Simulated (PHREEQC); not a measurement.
Acid mine or pickling water

A made-up water analysis in mmol/kgw, 25 °C, pH 3.83, pe 11.2:

| constituent | mmol/kgw |
|---|---|
| Na | 9.55 |
| K | 1.5 |
| Ca | 9.26 |
| Mg | 2.54 |
| Cl | 1.17 |
| S(6) | 17.2 |
| Si | 0.614 |
| Zn | 0.212 |
| Ba | 0.02 |

Valence states are taken as typed.

Equilibrium calculation in PHREEQC: ion-association model, phreeqc.dat.

Question: Give the saturation index SI = log(IAP/K) of Gypsum (CaSO4:2H2O), SiO2(a) (SiO2), Barite (BaSO4), before anything precipitates. Which could form?

Answer: Gypsum -0.18; SiO2(a) -0.49; Barite +2.21. Supersaturated: Barite. (pH 3.83.)

A positive SI says that a solid can form, not how fast.
